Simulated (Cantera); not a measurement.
## Thermodynamics of fluorocarbon and chlorocarbon gases, feed CCl4 + HCl

A closed system holds: 1 mol CCl4, 2.3 mol HCl, at 0.133 bar.

These are equilibrium values from Cantera (NASA tables, ideal gas, pure condensed phases), not measurements of a reactor. Candidate condensed phases: C, C6H6, C7H8, C8H18; 91 gas species. Gases not in the tables: chlorinated aromatics. Kinetics and transport are ignored.

From 848 K to 1748 K the condensed part is C(graphite). The main C-bearing gas is CCl4 at 848 K and C2Cl2 at 1748 K.

```json
[
 {"T (K)": "848", "x HCl": "0.536", "x Cl2": "0.463", "x Cl": "4.99e-5", "x CCl4": "0.00136", "x C2Cl2": "8.25e-12", "x CCl2": "<1e-12", "x CCl3": "9.68e-9", "x H2": "<1e-12", "n C(graphite)": "0.994"},
 {"T (K)": "998", "x HCl": "0.535", "x Cl2": "0.464", "x Cl": "0.000703", "x CCl4": "0.000201", "x C2Cl2": "7.83e-10", "x CCl2": "1.41e-11", "x CCl3": "5.59e-8", "x H2": "1.74e-11", "n C(graphite)": "0.999"},
 {"T (K)": "1148", "x HCl": "0.534", "x Cl2": "0.461", "x Cl": "0.00499", "x CCl4": "4.90e-5", "x C2Cl2": "2.24e-8", "x CCl2": "6.07e-10", "x CCl3": "2.03e-7", "x H2": "3.42e-10", "n C(graphite)": "1.000"},
 {"T (K)": "1298", "x HCl": "0.529", "x Cl2": "0.449", "x Cl": "0.0224", "x CCl4": "1.60e-5", "x C2Cl2": "2.89e-7", "x CCl2": "1.07e-8", "x CCl3": "5.29e-7", "x H2": "3.43e-9", "n C(graphite)": "1.000"},
 {"T (K)": "1448", "x HCl": "0.516", "x Cl2": "0.413", "x Cl": "0.0715", "x CCl4": "5.92e-6", "x C2Cl2": "2.06e-6", "x CCl2": "9.85e-8", "x CCl3": "1.04e-6", "x H2": "2.20e-8", "n C(graphite)": "1.000"},
 {"T (K)": "1598", "x HCl": "0.489", "x Cl2": "0.338", "x Cl": "0.173", "x CCl4": "2.05e-6", "x C2Cl2": "8.90e-6", "x CCl2": "5.25e-7", "x CCl3": "1.47e-6", "x H2": "1.06e-7", "n C(graphite)": "1.000"},
 {"T (K)": "1748", "x HCl": "0.449", "x Cl2": "0.229", "x Cl": "0.322", "x CCl4": "5.45e-7", "x C2Cl2": "2.38e-5", "x CCl2": "1.68e-6", "x CCl3": "1.41e-6", "x H2": "4.53e-7", "n C(graphite)": "1.000"}
]
```
x: gas mole fraction; n: condensed amount in mol.
